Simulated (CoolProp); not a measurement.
A simple Rankine cycle with acetone: condensing at 333.15 K, boiler at 0.433 MPa, turbine inlet 529.1 K, turbine efficiency 0.75, pump efficiency 0.7, no recuperator. Each further row changes one setting.

The numbers come from the reference Helmholtz-energy equation of state, Lemmon 2006 in CoolProp. It is a short technical equation, of lower accuracy than the large ones.

```
case                             thermal efficiency (%)  net work (kJ/kg)  heat in (kJ/kg)  turbine exit temperature (K)  volume ratio over the turbine
-------------------------------  ----------------------  ----------------  ---------------  ----------------------------  -----------------------------
as stated                                           8.3              69.1              828                         489.1                           3.53
turbine inlet 549.1 K                               8.3              72.1              868                         508.9                           3.53
condensing temperature 325.15 K                     9.8              82.8              846                         481.3                           4.58
boiler pressure 0.303 MPa                           6.2              51.5              831                         500.1                           2.51
turbine efficiency 0.65                             7.2              59.8              828                         494.1                           3.57
```
